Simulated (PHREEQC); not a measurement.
Part of a PHREEQC output (ion-association model, wateq4f.dat) (species under 1e-09 mol/kgw left out):

```
Initial solution 1.

-----------------------------Solution composition------------------------------

	Elements           Molality       Moles

	B                 2.800e-02   2.800e-02
	K                 1.300e-01   1.300e-01
	N(5)              1.300e-01   1.300e-01
	S(6)              1.500e-03   1.500e-03

----------------------------Description of solution----------------------------

                                       pH  =   2.641      Charge balance
                                       pe  =   4.000
                        Activity of water  =   0.995
                 Ionic strength (mol/kgw)  =   1.334e-01
                       Mass of water (kg)  =   1.000e+00
                 Total alkalinity (eq/kg)  =  -3.000e-03
                       Temperature (°C)  =  51.00
                  Electrical balance (eq)  =   3.649e-14
 Percent error, 100*(Cat-|An|)/(Cat+|An|)  =   0.00
                               Iterations  =   7
                                  Total H  = 1.110994e+02
                                  Total O  = 5.598622e+01

----------------------------Distribution of species----------------------------

                                               Log       Log       Log    mole V
   Species          Molality    Activity  Molality  Activity     Gamma  cm³/mol

   H+              2.834e-03   2.285e-03    -2.548    -2.641    -0.093      0.00
   H2O             5.551e+01   9.950e-01     1.744    -0.002     0.000     18.24
B             2.800e-02
   H3BO3           2.800e-02   2.887e-02    -1.553    -1.540     0.013     (0)
   H2BO3-          1.589e-08   1.125e-08    -7.799    -7.949    -0.150     (0)
K             1.300e-01
   K+              1.296e-01   9.492e-02    -0.887    -1.023    -0.135     (0)
   KSO4-           3.997e-04   3.045e-04    -3.398    -3.516    -0.118     (0)
N(5)          1.300e-01
   NO3-            1.300e-01   9.345e-02    -0.886    -1.029    -0.143     (0)
S(6)          1.500e-03
   SO4-2           9.340e-04   3.008e-04    -3.030    -3.522    -0.492     (0)
   KSO4-           3.997e-04   3.045e-04    -3.398    -3.516    -0.118     (0)
   HSO4-           1.663e-04   1.243e-04    -3.779    -3.905    -0.126     (0)

------------------------------Saturation indices-------------------------------

  Phase               SI** log IAP   log K(324 K,   1 atm)

  H2(g)           -13.28    -16.54   -3.25  H2
  H2O(g)           -0.89     -0.00    0.89  H2O
  O2(g)           -48.56    -51.60   -3.03  O2

**For a gas, SI = log10(fugacity). Fugacity = pressure * phi / 1 atm.
  For ideal gases, phi = 1.
```

Question: What share of the S does its main species hold, and what mean charge does dissolved S carry?

Answer: SO4-2 holds 62 % of the S; over all its species the charge per S is -1.62.

Precipitation was switched off in this run. Constants without temperature data keep their 25 °C values here. Rows of some solids may be left out of the saturation table. The pe isn't typed and stays at its default of 4, so the indices of metals, sulfur and redox gases mean little. Solids whose constants lack an enthalpy keep their 25 °C log K in the table.
